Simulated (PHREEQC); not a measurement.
Part of a PHREEQC output (Pitzer model, pitzer.dat) (species under 1e-09 mol/kgw left out):

```
Initial solution 1.

-----------------------------Solution composition------------------------------

	Elements           Molality       Moles

	Fe                2.800e-01   2.800e-01
	Mn                6.300e-01   6.300e-01
	S(6)              9.190e-01   9.190e-01

----------------------------Description of solution----------------------------

                                       pH  =   2.676      Charge balance
                                       pe  =   4.000
    Specific Conductance (µS/cm,  25°C)  = 44297
                        Density (g/cm³)  =   1.12667
                               Volume (L)  =   1.01054
                        Activity of water  =   0.984
                 Ionic strength (mol/kgw)  =   3.640e+00
                       Mass of water (kg)  =   1.000e+00
                 Total alkalinity (eq/kg)  =  -1.800e-02
                       Temperature (°C)  =  25.00
                  Electrical balance (eq)  =  -4.337e-11
 Percent error, 100*(Cat-|An|)/(Cat+|An|)  =  -0.00
                               Iterations  =  16
                         Gamma iterations  =   4
                      Osmotic coefficient  =   0.50002
                         Density of water  =   0.99704
                                  Total H  = 1.110304e+02
                                  Total O  = 5.918222e+01

----------------------------Distribution of species----------------------------

                                                    MacInnes  MacInnes
                                MacInnes       Log       Log       Log    mole V
   Species          Molality    Activity  Molality  Activity     Gamma  cm³/mol

   H+              4.453e-03   2.106e-03    -2.351    -2.676    -0.325      0.00
   H2O             5.551e+01   9.836e-01     1.744    -0.007     0.000     18.07
Fe            2.800e-01
   Fe+2            2.800e-01   3.116e-02    -0.553    -1.506    -0.954    -18.83
Mn            6.300e-01
   Mn+2            6.300e-01   6.056e-02    -0.201    -1.218    -1.017    -14.56
S(6)          9.190e-01
   SO4-2           9.055e-01   2.348e-02    -0.043    -1.629    -1.586     23.70
   HSO4-           1.355e-02   4.712e-03    -1.868    -2.327    -0.459     41.73

------------------------------Saturation indices-------------------------------

  Phase               SI** log IAP   log K(298 K,   1 atm)

  H2O(g)           -1.51     -0.01    1.50  H2O

**For a gas, SI = log10(fugacity). Fugacity = pressure * phi / 1 atm.
  For ideal gases, phi = 1.
```

**Question.** What share of the S does its main species hold, and what mean charge does dissolved S carry?

**Answer.** SO4-2 holds 99 % of the S; over all its species the charge per S is -1.99.

No solid was allowed to form. Complexes and solids missing from the database can't appear. In brines, pH and single-ion activities rest on the MacInnes convention. Rows of some solids may be left out of the saturation table. The pe isn't typed and stays at its default of 4, so the indices of metals, sulfur and redox gases mean little.
